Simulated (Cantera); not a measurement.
Source: NASA polynomial tables (part measured, part estimated), evaluated in Cantera. Values are per mole of reaction as written; species without (g) are pure solids or liquids, kept so even where they would boil at 1 bar.

7 B + 3 NO2(g) → 3 BN + 2 B2O3(g)

| T (K) | ΔH° (kJ) | ΔS° (J/K) | ΔG° (kJ) | log10 K |
|---|---|---|---|---|
| 300 | -2527.2 | -149.4 | -2482.4 | 432.22 |
| 900 | -2531.7 | -156.2 | -2391.1 | 138.78 |
| 975 | -2532.4 | -157.0 | -2379.4 | 127.47 |
| 1050 | … | … | … | … |
| 1125 | -2533.9 | -158.3 | -2355.7 | 109.38 |
| 1200 | … | … | … | … |
| 1275 | … | … | … | … |
| 1350 | -2536.2 | -160.3 | -2319.9 | 89.76 |
| 1425 | -2537.2 | -160.9 | -2307.8 | 84.59 |
| 1500 | -2538.1 | -161.6 | -2295.8 | 79.94 |
| 1575 | -2539.2 | -162.3 | -2283.6 | 75.73 |

Task: Fill in the missing entries.

Result: 
- 1050, ΔH° (kJ): -2533.1
- 1050, ΔS° (J/K): -157.7
- 1050, ΔG° (kJ): -2367.6
- 1050, log10 K: 117.78
- 1200, ΔH° (kJ): -2534.6
- 1200, ΔS° (J/K): -159.0
- 1200, ΔG° (kJ): -2343.8
- 1200, log10 K: 102.02
- 1275, ΔH° (kJ): -2535.4
- 1275, ΔS° (J/K): -159.6
- 1275, ΔG° (kJ): -2331.9
- 1275, log10 K: 95.53
